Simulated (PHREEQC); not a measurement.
Part of a PHREEQC output (ion-association model, phreeqc.dat) (species under 1e-09 mol/kgw left out):

```
Initial solution 1.

-----------------------------Solution composition------------------------------

	Elements           Molality       Moles

	B                 1.720e-04   1.720e-04
	Mn(2)             8.200e-04   8.200e-04
	S(6)              9.020e-03   9.020e-03
	Zn                8.200e-03   8.200e-03

----------------------------Description of solution----------------------------

                                       pH  =   5.134      Charge balance
                                       pe  =   4.000
    Specific Conductance (µS/cm,  83°C)  = 3182
                        Density (g/cm³)  =   0.97132
                               Volume (L)  =   1.03103
                        Activity of water  =   1.000
                 Ionic strength (mol/kgw)  =   2.305e-02
                       Mass of water (kg)  =   1.000e+00
                 Total alkalinity (eq/kg)  =   3.542e-13
                       Temperature (°C)  =  83.00
                  Electrical balance (eq)  =   2.174e-12
 Percent error, 100*(Cat-|An|)/(Cat+|An|)  =   0.00
                               Iterations  =   6
                                  Total H  = 1.110130e+02
                                  Total O  = 5.554283e+01

----------------------------Distribution of species----------------------------

                                               Log       Log       Log    mole V
   Species          Molality    Activity  Molality  Activity     Gamma  cm³/mol

   H+              8.421e-06   7.340e-06    -5.075    -5.134    -0.060      0.00
   OH-             4.749e-08   4.005e-08    -7.323    -7.397    -0.074     -4.59
   H2O             5.551e+01   9.997e-01     1.744    -0.000     0.000     18.58
B             1.720e-04
   H3BO3           1.720e-04   1.729e-04    -3.765    -3.762     0.002     41.83
   H2BO3-          3.879e-08   3.288e-08    -7.411    -7.483    -0.072     (0)
Mn(2)         8.200e-04
   Mn+2            4.765e-04   2.577e-04    -3.322    -3.589    -0.267    -20.24
   MnSO4           3.434e-04   3.453e-04    -3.464    -3.462     0.002      8.53
   MnOH+           5.543e-08   4.723e-08    -7.256    -7.326    -0.069     (0)
S(6)          9.020e-03
   SO4-2           5.669e-03   2.984e-03    -2.246    -2.525    -0.279     15.50
   ZnSO4           2.813e-03   2.828e-03    -2.551    -2.548     0.002     16.64
   MnSO4           3.434e-04   3.453e-04    -3.464    -3.462     0.002      8.53
   Zn(SO4)2-2      9.147e-05   4.720e-05    -4.039    -4.326    -0.287     14.25
   HSO4-           1.122e-05   9.510e-06    -4.950    -5.022    -0.072     41.41
Zn            8.200e-03
   Zn+2            5.276e-03   2.782e-03    -2.278    -2.556    -0.278    -28.31
   ZnSO4           2.813e-03   2.828e-03    -2.551    -2.548     0.002     16.64
   Zn(SO4)2-2      9.147e-05   4.720e-05    -4.039    -4.326    -0.287     14.25
   ZnOH+           1.950e-05   1.653e-05    -4.710    -4.782    -0.072     (0)

------------------------------Saturation indices-------------------------------

  Phase               SI** log IAP   log K(356 K,   1 atm)

  H2(g)           -18.50    -21.63   -3.13  H2
  H2O(g)           -0.28     -0.00    0.28  H2O
  Hausmannite     -10.71     38.31   49.02  Mn3O4
  Manganite        -9.53     15.81   25.34  MnOOH
  O2(g)           -30.34    -33.45   -3.11  O2
  Pyrochroite      -8.52      6.68   15.20  Mn(OH)2
  Pyrolusite       -8.66     24.95   33.61  MnO2:H2O
  Zn(OH)2(e)       -3.79      7.71   11.50  Zn(OH)2

**For a gas, SI = log10(fugacity). Fugacity = pressure * phi / 1 atm.
  For ideal gases, phi = 1.
```

### Question
What share of the Mn does its main species hold, and what mean charge does dissolved Mn carry?

### Answer
Mn+2 holds 58 % of the Mn; over all its species the charge per Mn is 1.16.

No solid was allowed to form. Complexes and solids missing from the database can't appear. Away from 25 °C the constants follow the database's enthalpies or fits; those with neither stay at their 25 °C values. Rows of some solids may be left out of the saturation table. The pe isn't typed and stays at its default of 4, so the indices of metals, sulfur and redox gases mean little. Solids whose constants lack an enthalpy keep their 25 °C log K in the table.
